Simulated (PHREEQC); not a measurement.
**Acid mine or pickling water (model solution)**

Synthetic water in mg/L, 25 °C, pH 2.61, pe 9.9:

```csv
constituent,mg/L
Na,120
K,22.6
Ca,432
Mg,410
Cl,797
S(6) as SO4,1990
Li,13.3
Zn,105
Mn(2),0.983
Sr,1.46
```

Valence states are taken as typed.

Model: ion-association model, wateq4f.dat, run in PHREEQC.

Each row changes one thing in this solution. No solid was allowed to form.

| case | ionic strength (mol/kgw) | Mg+2 (mol/kgw) | SO4-2 (mol/kgw) | Ca+2 (mol/kgw) | MgSO4 (mol/kgw) | CaSO4 (mol/kgw) | SI of Gypsum (CaSO4:2H2O) | SI of Celestite (SrSO4) |
|---|---|---|---|---|---|---|---|---|
| as made | 0.0809 | 0.0119 | 0.0109 | 0.00797 | 0.00507 | 0.00280 | -0.26 | -1.02 |
| temperature from 25 to 85 °C at the same typed pH | 0.0685 | 0.00926 | 0.00647 | 0.00822 | [?] | 0.00247 | -0.34 | -0.93 |
| all concentrations times 2 at the same typed pH | 0.151 | 0.0223 | 0.0196 | [?] | 0.0117 | [?] | +0.10 | -0.65 |
| Na from 120 to 60 mg/L | 0.0795 | 0.0118 | [?] | 0.00795 | 0.00511 | 0.00282 | -0.26 | -1.01 |

### Question
Some entries are withheld; supply them.

### Answer

- temperature from 25 to 85 °C at the same typed pH, MgSO4 (mol/kgw): 0.00767
- all concentrations times 2 at the same typed pH, Ca+2 (mol/kgw): 0.0152
- all concentrations times 2 at the same typed pH, CaSO4 (mol/kgw): 0.00643
- Na from 120 to 60 mg/L, SO4-2 (mol/kgw): 0.0108

Species that the database lacks are ignored. Some of these states are supersaturated (in Gypsum, for instance). Away from 25 °C the constants follow the database's enthalpies or fits; those with neither stay at their 25 °C values.
